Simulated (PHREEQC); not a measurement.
1.4 g of hydrous ferric oxide (600 m²/g; 0.2 weak and 0.005 strong sites per Fe, Dzombak-Morel constants, diffuse double layer) in 1 kg of water with 0.3 mol/kgw of an inert sodium salt and 0.0012 mol/kgw CaCl2, 0.00028 mol/kgw ZnSO4 and 0.0028 mol/kgw BaCl2, at 25 °C; the pH is set by adding NaOH or the inert anion's acid. Oxygen is held at 0.21 atm. CO2 from the air is kept out. Precipitation was switched off in this run.

The series has 17 steps of pH, from 3 to 9.

All values are PHREEQC results (ion-association model, wateq4f.dat), not measurements.

Problem. Near which pH is half of the S sorbed, and on which side is more sorbed?

Solution. Near pH 6.0, with more sorbed at lower pH.

Problem. Near which pH is half of the Zn sorbed, and on which side is more sorbed?

Solution. Near pH 6.2, with more sorbed at higher pH.

Problem. At which pH does the surface charge pass through zero?

Solution. Near pH 8.6.

Along this series the solution becomes supersaturated in solids that the run did not let form, among them Barite. Species that the database lacks are ignored. The oxide is taken as insoluble; below pH 4 it would dissolve.
